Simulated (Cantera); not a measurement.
An adiabatic, constant-pressure homogeneous reactor starts with CH4 : O2 : N2 = 1 : 1.05 : 11.6 (molar parts), equivalence ratio 1.9, at 1400 K and 1.00 bar. Integrator tolerance rtol = 1e-08.

Model: GRI-Mech 3.0 (53 species, 325 reactions), integrated in Cantera.

```tsv
quantity	before	after
time of steepest temperature rise	14.1 ms	4.17 ms
temperature at 0.900 s	1971 K	1972 K
equilibrium temperature	1971 K	1972 K
x(CH4) at 0.900 s	1.89e-11 (gas-phase equilibrium 2.04e-11)	4.49e-10 (gas-phase equilibrium 5.07e-10)
x(O2) at 0.900 s	4.19e-8 (gas-phase equilibrium 4.20e-8)	8.57e-9 (gas-phase equilibrium 8.57e-9)
x(HCN) at 0.900 s	1.29e-7 (gas-phase equilibrium 3.46e-8)	3.51e-7 (gas-phase equilibrium 1.73e-7)
x(CH2O) at 0.900 s	1.70e-9 (gas-phase equilibrium 1.70e-9)	8.50e-9 (gas-phase equilibrium 8.50e-9)
x(C2H6) at 0.900 s	<1e-12 (gas-phase equilibrium <1e-12)	<1e-12 (gas-phase equilibrium <1e-12)
x(H2O2) at 0.900 s	2.21e-11 (gas-phase equilibrium 2.21e-11)	2.24e-11 (gas-phase equilibrium 2.25e-11)
x(HCO) at 0.900 s	7.88e-9 (gas-phase equilibrium 7.88e-9)	1.77e-8 (gas-phase equilibrium 1.77e-8)
```

Task: Name the change that produced these shifts.
A) initial temperature 1400 to 1150 K
B) CH4 1 to 1.4 parts
C) N2 11.6 to 3.6 parts
D) pressure from 1.00 bar to 5.00 bar

Result: D, pressure from 1.00 bar to 5.00 bar
